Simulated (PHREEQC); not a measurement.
PHREEQC input (ion-association model, wateq4f.dat):

```
SOLUTION_MASTER_SPECIES
  Tma  Tma+  0  Tma  74.145  # tetramethylammonium, taken as a free cation
SOLUTION_SPECIES
  Tma+ = Tma+
    -log_k 0
    -gamma 4.0 0
SOLUTION 1
  temp 35
  units mol/kgw
  pH 7 charge
  Tma 0.1
  C(4) 0.14027
  Na 0.28
END
```

Output (species under 1e-12 mol/kgw left out):

```
Initial solution 1.

-----------------------------Solution composition------------------------------

	Elements           Molality       Moles

	C(4)              1.403e-01   1.403e-01
	Na                2.800e-01   2.800e-01
	Tma               1.000e-01   1.000e-01

----------------------------Description of solution----------------------------

                                       pH  =  12.507      Charge balance
                                       pe  =   4.000
                        Activity of water  =   0.991
                 Ionic strength (mol/kgw)  =   3.516e-01
                       Mass of water (kg)  =   1.000e+00
                 Total alkalinity (eq/kg)  =   3.800e-01
                       Total CO2 (mol/kg)  =   1.403e-01
                       Temperature (°C)  =  35.00
                  Electrical balance (eq)  =  -6.417e-13
 Percent error, 100*(Cat-|An|)/(Cat+|An|)  =  -0.00
                               Iterations  =   9
                                  Total H  = 1.111121e+02
                                  Total O  = 5.602660e+01

----------------------------Distribution of species----------------------------

                                               Log       Log       Log    mole V
   Species          Molality    Activity  Molality  Activity     Gamma  cm³/mol

   OH-             9.958e-02   6.538e-02    -1.002    -1.185    -0.183     (0)
   H2O             5.551e+01   9.909e-01     1.744    -0.004     0.000     18.12
C(4)          1.403e-01
   NaCO3-          8.426e-02   5.970e-02    -1.074    -1.224    -0.150     (0)
   CO3-2           5.589e-02   1.408e-02    -1.253    -1.851    -0.599     (0)
   HCO3-           1.106e-04   7.834e-05    -3.956    -4.106    -0.150     (0)
   NaHCO3          5.678e-06   6.157e-06    -5.246    -5.211     0.035     (0)
   CO2             4.635e-11   5.026e-11   -10.334   -10.299     0.035     (0)
Na            2.800e-01
   Na+             1.957e-01   1.398e-01    -0.708    -0.855    -0.146     (0)
   NaCO3-          8.426e-02   5.970e-02    -1.074    -1.224    -0.150     (0)
   NaHCO3          5.678e-06   6.157e-06    -5.246    -5.211     0.035     (0)
Tma           1.000e-01
   Tma+            1.000e-01   6.719e-02    -1.000    -1.173    -0.173     (0)

------------------------------Saturation indices-------------------------------

  Phase               SI** log IAP   log K(308 K,   1 atm)

  CO2(g)           -8.72    -10.30   -1.58  CO2
  H2(g)           -33.01    -36.21   -3.19  H2
  H2O(g)           -1.26     -0.00    1.26  H2O
  Nahcolite        -4.50     -4.96   -0.46  NaHCO3
  Natron           -2.66     -3.60   -0.94  Na2CO3:10H2O
  O2(g)           -13.90    -16.85   -2.96  O2
  Thermonatrite    -3.62     -3.56    0.06  Na2CO3:H2O
  Trona            -7.31     -8.53   -1.22  NaHCO3:Na2CO3:2H2O

**For a gas, SI = log10(fugacity). Fugacity = pressure * phi / 1 atm.
  For ideal gases, phi = 1.
```

This is a speciation only: nothing precipitates in the calculation. (CH3)4N+ isn't in the database: it is added as a free cation with an ion size of 4 Å. Rows of some solids may be left out of the saturation table. The pe isn't typed and stays at its default of 4, so the indices of metals, sulfur and redox gases mean little. Solids whose constants lack an enthalpy keep their 25 °C log K in the table.
